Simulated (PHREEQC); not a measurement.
Solution (25 °C): 0.012 mol CuSO4, 0.012 mol NiCl2, 0.14 mol HCl and 0.00013 mol NaCl per kg of water. Closed to the air; pH follows from the charge balance.

All values are PHREEQC results (ion-association model, wateq4f.dat), not measurements.

### Question
Give the saturation index SI = log(IAP/K) of Chalcanthite (CuSO4:5H2O), Morenosite (NiSO4:7H2O), before anything precipitates. Which could form?

### Answer
Chalcanthite -3.04; Morenosite -3.35. All of them are undersaturated. (pH 0.98.)
